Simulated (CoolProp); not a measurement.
The numbers come from the reference Helmholtz-energy equation of state, Akasaka 2012 in CoolProp.

Problem. For CF3OCH3 (HFE-143m), give the phase and the density (kg/m³), cp (kJ/(kg K)), cv (kJ/(kg K)), expansivity (1/kK) at 38.35 °C and 1440 kPa; 38.35 °C and 2160 kPa; 38.35 °C and 2880 kPa.

Solution. 
- 38.35 °C and 1440 kPa: liquid; density 1050, cp 1.52, cv 1.00, expansivity 3.55
- 38.35 °C and 2160 kPa: liquid; density 1060, cp 1.51, cv 1.000, expansivity 3.42
- 38.35 °C and 2880 kPa: liquid; density 1060, cp 1.50, cv 0.999, expansivity 3.31
